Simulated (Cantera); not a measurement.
**Equilibrium for silicon oxide and oxynitride deposition: SiH4 + O2**

Input: 1 mol SiH4, a varied amount of O2, equilibrated at 1.33 mbar.

Cantera equilibrium calculation (NASA polynomials, part measured and part estimated; ideal gas, pure solids and liquids). Candidate condensed phases: H2O, Si, SiO2; 18 gas species. Mutual solubility and eutectic melting of coexisting phases are not modelled. The tables hold silica as quartz up to 1696 K and as liquid above; real silica turns to tridymite and cristobalite and melts near 1996 K. The numbers say what is thermodynamically allowed, not how fast it happens.

Question: Map the stable condensed phases over T = 648, 798, 948, 1098, 1248, 1398, 1548, 1698, 1848, 1998, 2148 K and n(O2) in mol = 0.16, 0.2, 0.26, 0.33, 0.42, 0.54, 0.68, 0.87, 1.1, 1.4, 1.8, 2.3, 2.9.

Answer: 
```
T in K \ n(O2) in mol
         0.16  0.2 0.26 0.33 0.42 0.54 0.68 0.87  1.1  1.4  1.8  2.3  2.9
   2148     A    A    B    B    B    B    B    B    C    C    C    C    C
   1998     A    A    A    A    A    B    C    C    C    C    C    C    C
   1848     A    A    A    A    A    C    C    C    C    C    C    C    C
   1698     A    A    A    A    A    C    C    C    C    C    C    C    C
   1548     A    A    A    A    A    C    C    C    C    C    C    C    C
   1398     D    D    D    D    D    D    D    D    C    C    C    C    C
   1248     D    D    D    D    D    D    D    D    C    C    C    C    C
   1098     D    D    D    D    D    D    D    D    C    C    C    C    C
    948     D    D    D    D    D    D    D    D    C    C    C    C    C
    798     D    D    D    D    D    D    D    D    C    C    C    C    C
    648     D    D    D    D    D    D    D    D    C    C    C    C    C
```
A: Si; B: gas only; C: SiO2; D: Si + SiO2.
